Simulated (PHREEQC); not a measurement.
A solution holds 0.011 mol CsF, 0.024 mol HI and 0.0047 mol H2SO4 per kg of water, at 92 °C. Closed to the air; pH follows from the charge balance.

Model: ion-association model, wateq4f.dat, run in PHREEQC.

No solid was allowed to form.

**Question.** Predict the pH, ionic strength.

**Answer.** pH 1.80; ionic strength 0.0304 mol/kgw.

**Question.** In which forms is S present?

**Answer.** HSO4- 84 %, SO4-2 16 % of the S.

Away from 25 °C the constants follow the database's enthalpies or fits; those with neither stay at their 25 °C values.
